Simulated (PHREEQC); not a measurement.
FeCl3 is added in steps, without added water, to 1 kg of water holding 0.018 mol/kgw KOH, 1.2e-05 mol/kgw H4SiO4 and 0.00098 mol/kgw CuSO4, at 25 °C. Oxygen is held at 0.21 atm. The system is closed to CO2. Solids allowed: Fe(OH)3(a), Cu(OH)2, Brochantite, Antlerite, Atacamite, SiO2(a), Jarosite-K, Chalcanthite. Others were left out.

Base run: PHREEQC, ion-association model, wateq4f.dat. Each further column changes one thing. The table gives pH.

| FeCl3 added (mol) | base | 0.0044 mol/kgw TMAH added | diluted 10-fold with water | KOH from 0.018 to 0.09 mol/kgw | no solid may form |
|---|---|---|---|---|---|
| 0 | 12.14 | 12.24 | 11.18 | 12.83 | 12.14 |
| 0.0036 | 11.66 | 11.92 | 2.84 | 12.77 | 11.15 |
| 0.0072 | 3.16 | 5.45 | 2.55 | 12.71 | 6.78 |
| 0.009 | 2.92 | 3.09 | 2.47 | 12.67 | 5.38 |
| 0.0126 | 2.81 | 2.85 | 2.36 | 12.59 | 4.07 |
| 0.0162 | 2.79 | 2.80 | 2.28 | 12.48 | 3.30 |
| 0.0198 | 2.78 | 2.79 | 2.22 | 12.34 | 2.92 |
| 0.0234 | 2.62 | 2.78 | 2.17 | 12.14 | 2.72 |
| 0.027 | 2.51 | 2.67 | 2.13 | 11.73 | 2.58 |
| 0.0288 | 2.47 | 2.60 | 2.11 | 11.10 | 2.53 |
| 0.0324 | 2.39 | 2.51 | 2.08 | 3.08 | 2.45 |
| 0.036 | 2.34 | 2.44 | 2.06 | 2.93 | 2.39 |

The database's constant for dissolved Cu(OH)2 is higher than later reviews accept. (CH3)4N+ isn't in the database: it is added as a free cation with an ion size of 4 Å. In at least one series the solution becomes supersaturated in solids that the run did not let form, among them Fe(OH)3(a), Cu(OH)2, Brochantite, Antlerite, Atacamite.
